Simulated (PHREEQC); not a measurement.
PHREEQC input (Pitzer model, pitzer.dat):

```
SOLUTION 1
  temp 10
  units mol/kgw
  pH 7 charge
  Cl 0.0906
  K 0.084
  Li 0.0066
  C(4) 1 CO2(g) -3.4
END
```

Output (species under 1e-08 mol/kgw left out):

```
Initial solution 1.

-----------------------------Solution composition------------------------------

	Elements           Molality       Moles

	C(4)              2.470e-05   2.470e-05  Equilibrium with CO2(g)
	Cl                9.060e-02   9.060e-02
	K                 8.400e-02   8.400e-02
	Li                6.600e-03   6.600e-03

----------------------------Description of solution----------------------------

                                       pH  =   5.553      Charge balance
                                       pe  =   4.000
    Specific Conductance (µS/cm,  10°C)  = 7663
                        Density (g/cm³)  =   1.00392
                               Volume (L)  =   1.00261
                        Activity of water  =   0.997
                 Ionic strength (mol/kgw)  =   9.060e-02
                       Mass of water (kg)  =   1.000e+00
                 Total alkalinity (eq/kg)  =   6.885e-17
                       Total CO2 (mol/kg)  =   2.470e-05
                       Temperature (°C)  =  10.00
                  Electrical balance (eq)  =  -7.309e-13
 Percent error, 100*(Cat-|An|)/(Cat+|An|)  =  -0.00
                               Iterations  =  19
                         Gamma iterations  =   3
                      Osmotic coefficient  =   0.92963
                         Density of water  =   0.99970
                                  Total H  = 1.110124e+02
                                  Total O  = 5.550627e+01

----------------------------Distribution of species----------------------------

                                                    MacInnes  MacInnes
                                MacInnes       Log       Log       Log    mole V
   Species          Molality    Activity  Molality  Activity     Gamma  cm³/mol

   H+              3.457e-06   2.798e-06    -5.461    -5.553    -0.092      0.00
   H2O             5.551e+01   9.970e-01     1.744    -0.001     0.000     18.02
C(4)          2.470e-05
   CO2             2.124e-05   2.141e-05    -4.673    -4.669     0.003     33.66
   HCO3-           3.455e-06   2.688e-06    -5.462    -5.571    -0.109     23.60
Cl            9.060e-02
   Cl-             9.060e-02   7.037e-02    -1.043    -1.153    -0.110     17.59
K             8.400e-02
   K+              8.400e-02   6.539e-02    -1.076    -1.184    -0.109      8.60
Li            6.600e-03
   Li+             6.600e-03   5.315e-03    -2.180    -2.275    -0.094     -0.71

------------------------------Saturation indices-------------------------------

  Phase               SI** log IAP   log K(283 K,   1 atm)

  CO2(g)           -3.40     -4.67   -1.27  CO2	 Pressure   0.0 atm, phi 1.000
  H2O(g)           -1.91     -0.00    1.91  H2O
  Kalicinite       -7.31    -17.25   -9.94  KHCO3
  Sylvite          -3.05     -2.34    0.71  KCl

**For a gas, SI = log10(fugacity). Fugacity = pressure * phi / 1 atm.
  For ideal gases, phi = 1.
```

This is a speciation only: nothing precipitates in the calculation. Constants without temperature data keep their 25 °C values here. Rows of some solids may be left out of the saturation table. The pe isn't typed and stays at its default of 4, so the indices of metals, sulfur and redox gases mean little. Solids whose constants lack an enthalpy keep their 25 °C log K in the table.
